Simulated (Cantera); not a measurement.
Feed: 1 mol CHF3, 0.49 mol F2, 0.21 mol H2, held at 3473 K and 3.23 Torr.

These are equilibrium values from Cantera (NASA tables, ideal gas, pure condensed phases), not measurements of a reactor. Candidate condensed phases: C, C6H6, C7H8, C8H18; 95 gas species. Rates play no part.

Base state: F 0.604, H 0.157, HF 0.102, C 0.0829, CF 0.0234, C3 0.0168, C2 0.0129, H2 0.000345 (mole fractions); condensed: gas only.

What changes in the equilibrium state with this change: pressure from 3.23 Torr to 0.473 Torr?


```tsv
species	before	after
F	0.604	0.618
H	0.157	0.209
C	0.0829	0.140
HF	0.102	0.0203
C3	0.0168	0.00173
CF	0.0234	0.00591
C2	0.0129	0.00538
C5	2.23e-5	1.40e-7
C4	2.67e-5	6.81e-7
```
